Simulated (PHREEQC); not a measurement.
PHREEQC input (ion-association model, wateq4f.dat):

```
SOLUTION 1
  temp 64
  units mol/kgw
  pH 7 charge
  N(5) 0.21828
  Ag 0.21
  Zn 0.00019
END
```

Output (species under 1e-12 mol/kgw left out):

```
Initial solution 1.

-----------------------------Solution composition------------------------------

	Elements           Molality       Moles

	Ag                2.100e-01   2.100e-01
	N(5)              2.183e-01   2.183e-01
	Zn                1.900e-04   1.900e-04

----------------------------Description of solution----------------------------

                                       pH  =   2.208      Charge balance
                                       pe  =   4.000
                        Activity of water  =   0.993
                 Ionic strength (mol/kgw)  =   2.085e-01
                       Mass of water (kg)  =   1.000e+00
                 Total alkalinity (eq/kg)  =  -7.900e-03
                       Temperature (°C)  =  64.00
                  Electrical balance (eq)  =   1.018e-14
 Percent error, 100*(Cat-|An|)/(Cat+|An|)  =   0.00
                               Iterations  =  10
                                  Total H  = 1.110203e+02
                                  Total O  = 5.616106e+01

----------------------------Distribution of species----------------------------

                                               Log       Log       Log    mole V
   Species          Molality    Activity  Molality  Activity     Gamma  cm³/mol

   H+              7.900e-03   6.192e-03    -2.102    -2.208    -0.106      0.00
   OH-             2.673e-11   1.834e-11   -10.573   -10.737    -0.164     (0)
   H2O             5.551e+01   9.928e-01     1.744    -0.003     0.000     18.36
Ag            2.100e-01
   Ag+             2.000e-01   1.455e-01    -0.699    -0.837    -0.138     (0)
   AgNO3           9.965e-03   1.045e-02    -2.002    -1.981     0.021     (0)
   AgOH            2.224e-11   2.333e-11   -10.653   -10.632     0.021     (0)
N(5)          2.183e-01
   NO3-            2.083e-01   1.401e-01    -0.681    -0.854    -0.172     (0)
   AgNO3           9.965e-03   1.045e-02    -2.002    -1.981     0.021     (0)
Zn            1.900e-04
   Zn+2            1.900e-04   5.681e-05    -3.721    -4.246    -0.524     (0)
   ZnOH+           1.878e-10   1.366e-10    -9.726    -9.864    -0.138     (0)

------------------------------Saturation indices-------------------------------

  Phase               SI** log IAP   log K(337 K,   1 atm)

  Ag2O             -8.96      2.74   11.70  Ag2O
  AgMetal           6.53     -4.84  -11.37  Ag
  H2(g)           -12.42    -15.72   -3.30  H2
  H2O(g)           -0.62     -0.00    0.62  H2O
  O2(g)           -46.75    -49.83   -3.08  O2
  Zincite(c)       -9.12      0.17    9.29  ZnO
  Zn(NO3)2:6H2O    -9.88     -5.97    3.91  Zn(NO3)2:6H2O
  Zn(OH)2-a       -12.29      0.16   12.45  Zn(OH)2
  Zn(OH)2-b       -11.59      0.16   11.75  Zn(OH)2
  Zn(OH)2-c       -12.04      0.16   12.20  Zn(OH)2
  Zn(OH)2-e       -11.34      0.16   11.50  Zn(OH)2
  Zn(OH)2-g       -11.55      0.16   11.71  Zn(OH)2
  ZnMetal         -34.88    -12.25   22.64  Zn
  ZnO(a)          -11.14      0.17   11.31  ZnO

**For a gas, SI = log10(fugacity). Fugacity = pressure * phi / 1 atm.
  For ideal gases, phi = 1.
```

This is a speciation only: nothing precipitates in the calculation. At this temperature some constants are extrapolated from 25 °C, and those without enthalpy data are left unchanged. Rows of some solids may be left out of the saturation table. The pe isn't typed and stays at its default of 4, so the indices of metals, sulfur and redox gases mean little. Solids whose constants lack an enthalpy keep their 25 °C log K in the table.
